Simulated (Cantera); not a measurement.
Reactions in the system H-Li-N-O

Standard-state values (1 bar) from the NASA 1993 polynomials, evaluated with Cantera. Values are per mole of reaction as written; species without (g) are pure solids or liquids, kept so even where they would boil at 1 bar.

2 NH3(g) + 8 LiOH = 8 Li(g) + 7 H2O(g) + N2O(g)

| T (K) | ΔH° (kJ) | ΔS° (J/K) | ΔG° (kJ) | log10 K | condensed phases |
|---|---|---|---|---|---|
| 300 | 3634.6 | 1922.8 | 3057.7 | -532.39 | LiOH(s) |
| 500 | 3616.8 | 1879.8 | 2676.9 | -279.65 | LiOH(s) |
| 600 | 3601.6 | 1852.1 | 2490.3 | -216.80 | LiOH(s) |
| 700 | 3583.5 | 1824.2 | 2306.5 | -172.11 | LiOH(s) |
| 800 | 3390.3 | 1565.1 | 2138.2 | -139.61 | LiOH(l) |
| 900 | 3359.6 | 1529.0 | 1983.5 | -115.12 | LiOH(l) |
| 1000 | 3329.5 | 1497.3 | 1832.2 | -95.70 | LiOH(l) |
| 1100 | 3299.9 | 1469.1 | 1684.0 | -79.96 | LiOH(l) |
| 1200 | 3270.9 | 1443.8 | 1538.3 | -66.96 | LiOH(l) |
| 1300 | 3242.5 | 1421.1 | 1395.1 | -56.06 | LiOH(l) |
| 1400 | 3214.6 | 1400.4 | 1254.1 | -46.79 | LiOH(l) |
| 1500 | 3187.1 | 1381.4 | 1115.0 | -38.83 | LiOH(l) |
